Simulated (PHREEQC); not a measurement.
0.041 mol of Pyrite (FeS2) reacts with 1 kg of water at 25 °C by the database's rate law, with log area 0.5 (m² per mol), exponents 0.67, 0.5 (O2) and -0.11 (H+). O2 is buffered at 0.21 atm. No CO2 enters from the air. Nothing may precipitate in this run.

Model: ion-association model, phreeqc.dat, run in PHREEQC.

```csv
time (s),pH,dissolved Fe (mol/kgw),dissolved S (mol/kgw)
1250000,3.88,5.02e-5,0.000101
2500000,3.64,9.43e-5,0.000189
3750000,…,0.000136,0.000273
5000000,3.42,0.000177,0.000355
6250000,3.36,0.000217,0.000435
7500000,…,0.000257,0.000514
8750000,…,0.000296,0.000592
1.00e7,3.22,0.000334,0.000669
1.12e7,3.19,0.000372,0.000745
1.25e7,…,0.000410,0.000820
1.38e7,3.13,0.000448,0.000895
1.50e7,…,0.000485,0.000970
1.62e7,…,0.000522,0.00104
1.75e7,3.07,0.000559,0.00112
1.88e7,3.05,0.000595,0.00119
2.00e7,3.04,0.000632,0.00126
```

### Question
What belongs in the gaps?

### Answer

- 3750000, pH: 3.51
- 7500000, pH: 3.30
- 8750000, pH: 3.26
- 1.25e7, pH: 3.16
- 1.50e7, pH: 3.11
- 1.62e7, pH: 3.09

Along this series the solution becomes supersaturated in solids that the run did not let form, among them Fe(OH)3(a). Species that the database lacks are ignored.
